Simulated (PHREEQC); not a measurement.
Part of a PHREEQC output (ion-association model, phreeqc.dat) (species under 1e-09 mol/kgw left out):

```
Initial solution 1.

-----------------------------Solution composition------------------------------

	Elements           Molality       Moles

	C(4)              1.610e-03   1.610e-03
	Cl                2.600e-03   2.600e-03
	K                 1.500e-03   1.500e-03
	Li                2.600e-03   2.600e-03
	Na                2.200e-04   2.200e-04

----------------------------Description of solution----------------------------

                                       pH  =   9.003      Charge balance
                                       pe  =   4.000
    Specific Conductance (µS/cm,  30°C)  = 534
                        Density (g/cm³)  =   0.99582
                               Volume (L)  =   1.00447
                        Activity of water  =   1.000
                 Ionic strength (mol/kgw)  =   4.416e-03
                       Mass of water (kg)  =   1.000e+00
                 Total alkalinity (eq/kg)  =   1.720e-03
                       Total CO2 (mol/kg)  =   1.610e-03
                       Temperature (°C)  =  30.00
                  Electrical balance (eq)  =  -7.447e-14
 Percent error, 100*(Cat-|An|)/(Cat+|An|)  =  -0.00
                               Iterations  =   6
                                  Total H  = 1.110140e+02
                                  Total O  = 5.551106e+01

----------------------------Distribution of species----------------------------

                                               Log       Log       Log    mole V
   Species          Molality    Activity  Molality  Activity     Gamma  cm³/mol

   OH-             1.589e-05   1.477e-05    -4.799    -4.831    -0.032     -3.91
   H+              1.061e-09   9.939e-10    -8.974    -9.003    -0.029      0.00
   H2O             5.551e+01   9.999e-01     1.744    -0.000     0.000     18.09
C(4)          1.610e-03
   HCO3-           1.510e-03   1.407e-03    -2.821    -2.852    -0.031     25.05
   CO3-2           9.670e-05   7.297e-05    -4.015    -4.137    -0.122     -4.85
   CO2             2.975e-06   2.978e-06    -5.527    -5.526     0.000     34.68
   NaCO3-          3.824e-07   3.558e-07    -6.417    -6.449    -0.031     -0.59
   NaHCO3          1.571e-07   1.572e-07    -6.804    -6.803     0.000      1.80
Cl            2.600e-03
   Cl-             2.600e-03   2.418e-03    -2.585    -2.617    -0.032     18.22
K             1.500e-03
   K+              1.500e-03   1.394e-03    -2.824    -2.856    -0.032      9.19
Li            2.600e-03
   Li+             2.600e-03   2.425e-03    -2.585    -2.615    -0.030     -1.51
Na            2.200e-04
   Na+             2.195e-04   2.043e-04    -3.659    -3.690    -0.031     -1.18
   NaCO3-          3.824e-07   3.558e-07    -6.417    -6.449    -0.031     -0.59
   NaHCO3          1.571e-07   1.572e-07    -6.804    -6.803     0.000      1.80

------------------------------Saturation indices-------------------------------

  Phase               SI** log IAP   log K(303 K,   1 atm)

  CO2(g)           -4.00     -5.53   -1.52  CO2
  H2(g)           -26.06    -29.18   -3.11  H2
  H2O(g)           -1.38     -0.00    1.38  H2O
  Halite           -7.88     -6.31    1.57  NaCl
  O2(g)           -29.51    -32.44   -2.93  O2
  Sylvite          -6.40     -5.47    0.92  KCl

**For a gas, SI = log10(fugacity). Fugacity = pressure * phi / 1 atm.
  For ideal gases, phi = 1.
```

Question: What share of the C does its main species hold, and what mean charge does dissolved C carry?

Answer: HCO3- holds 94 % of the C; over all its species the charge per C is -1.06.

Precipitation was switched off in this run. Rows of some solids may be left out of the saturation table. The pe isn't typed and stays at its default of 4, so the indices of metals, sulfur and redox gases mean little.
